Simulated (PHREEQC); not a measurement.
Part of a PHREEQC output (ion-association model, wateq4f.dat) (species under 1e-09 mol/kgw left out):

```
Initial solution 1.

-----------------------------Solution composition------------------------------

	Elements           Molality       Moles

	C(4)              1.557e-05   1.557e-05  Equilibrium with CO2(g)
	F                 1.040e-02   1.040e-02
	N(-3)             3.500e-03   3.500e-03
	S(6)              2.100e-03   2.100e-03

----------------------------Description of solution----------------------------

                                       pH  =   2.587      Charge balance
                                       pe  =   4.000
                        Activity of water  =   1.000
                 Ionic strength (mol/kgw)  =   8.003e-03
                       Mass of water (kg)  =   1.000e+00
                 Total alkalinity (eq/kg)  =  -1.110e-02
                       Total CO2 (mol/kg)  =   1.557e-05
                       Temperature (°C)  =  20.00
                  Electrical balance (eq)  =  -2.387e-15
 Percent error, 100*(Cat-|An|)/(Cat+|An|)  =  -0.00
                               Iterations  =   8
                                  Total H  = 1.110375e+02
                                  Total O  = 5.551465e+01

----------------------------Distribution of species----------------------------

                                               Log       Log       Log    mole V
   Species          Molality    Activity  Molality  Activity     Gamma  cm³/mol

   H+              2.811e-03   2.588e-03    -2.551    -2.587    -0.036      0.00
   H2O             5.551e+01   9.997e-01     1.744    -0.000     0.000     18.05
C(4)          1.557e-05
   CO2             1.557e-05   1.560e-05    -4.808    -4.807     0.001     (0)
   HCO3-           2.736e-09   2.501e-09    -8.563    -8.602    -0.039     (0)
F             1.040e-02
   HF              7.566e-03   7.580e-03    -2.121    -2.120     0.001     (0)
   F-              2.346e-03   2.135e-03    -2.630    -2.671    -0.041     (0)
   H2F2            1.786e-04   1.789e-04    -3.748    -3.747     0.001     (0)
   HF2-            6.543e-05   5.953e-05    -4.184    -4.225    -0.041     (0)
N(-3)         3.500e-03
   NH4+            3.446e-03   3.141e-03    -2.463    -2.503    -0.040     (0)
   NH4SO4-         5.374e-05   4.907e-05    -4.270    -4.309    -0.039     (0)
S(6)          2.100e-03
   SO4-2           1.746e-03   1.213e-03    -2.758    -2.916    -0.158     (0)
   HSO4-           3.007e-04   2.743e-04    -3.522    -3.562    -0.040     (0)
   NH4SO4-         5.374e-05   4.907e-05    -4.270    -4.309    -0.039     (0)

------------------------------Saturation indices-------------------------------

  Phase               SI** log IAP   log K(293 K,   1 atm)

  CO2(g)           -3.40     -4.81   -1.41  CO2
  H2(g)           -13.17    -16.30   -3.13  H2
  H2O(g)           -1.64     -0.00    1.64  H2O
  NH3(g)          -11.19     -9.32    1.87  NH3
  O2(g)           -58.56    -61.42   -2.85  O2

**For a gas, SI = log10(fugacity). Fugacity = pressure * phi / 1 atm.
  For ideal gases, phi = 1.
```

**Question.** What share of the N does its main species hold, and what mean charge does dissolved N carry?

**Answer.** NH4+ holds 98 % of the N; over all its species the charge per N is 0.97.

No solid was allowed to form. Rows of some solids may be left out of the saturation table. The pe isn't typed and stays at its default of 4, so the indices of metals, sulfur and redox gases mean little.
